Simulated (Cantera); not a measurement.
Charge: 1 mol CHF3, 9.8 mol H2, held at 2148 K and 3.20 Pa.

Equilibrium computed with Cantera from the NASA thermochemical tables; the gas is ideal and each condensed phase is pure. Candidate condensed phases: C, C6H6, C7H8, C8H18; 95 gas species. Kinetics and transport are ignored.

Base state: H 0.442, H2 0.359, HF 0.198, C2H2 (acetylene) 0.000688, F 0.000175, C3 2.57e-5, C2H 2.53e-5, C 1.85e-5 (mole fractions); condensed: C(graphite).

Q: What changes in the equilibrium state with this change: temperature from 2148 K to 2050 K?

A: 
```json
[
 {"species": "H2", "before": "0.359", "after": "0.498"},
 {"species": "H", "before": "0.442", "after": "0.283"},
 {"species": "HF", "before": "0.198", "after": "0.218"},
 {"species": "C3", "before": "2.57e-5", "after": "2.88e-6"},
 {"species": "C", "before": "1.85e-5", "after": "2.72e-6"},
 {"species": "C2H", "before": "2.53e-5", "after": "6.64e-6"},
 {"species": "F", "before": "0.000175", "after": "6.21e-5"},
 {"species": "C2H2 (acetylene)", "before": "0.000688", "after": "0.000529"},
 {"species": "C(graphite), mol", "before": "0.977", "after": "0.985"}
]
```
